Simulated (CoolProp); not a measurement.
The fluid at 233.62 K and 0.152 MPa is throttled through a valve to 0.0365 MPa with no heat exchange. The same conditions are run with several fluids, on thermodynamics alone (safety and materials aside).

Values from CoolProp's reference Helmholtz-energy equation of state of each fluid (propylene glycol: Eisenbach 2021; R1336mzz(E): Akasaka 2023; R245ca: Zhou 2016; R1234ze(E): Thol 2016; n-pentane: Thol 2019).

```csv
fluid,temperature change (K),final phase,final density (kg/m³)
propylene glycol,+0.0,liquid,___
R1336mzz(E),+0.0,liquid,___
R245ca,+0.0,liquid,1540
R1234ze(E),-0.6,"two-phase, vapour fraction 0.004",___
n-pentane,+0.1,liquid,682
```

Question: Complete the blanks.

Answer: 
- propylene glycol, final density (kg/m³): 1080
- R1336mzz(E), final density (kg/m³): 1500
- R1234ze(E), final density (kg/m³): 403
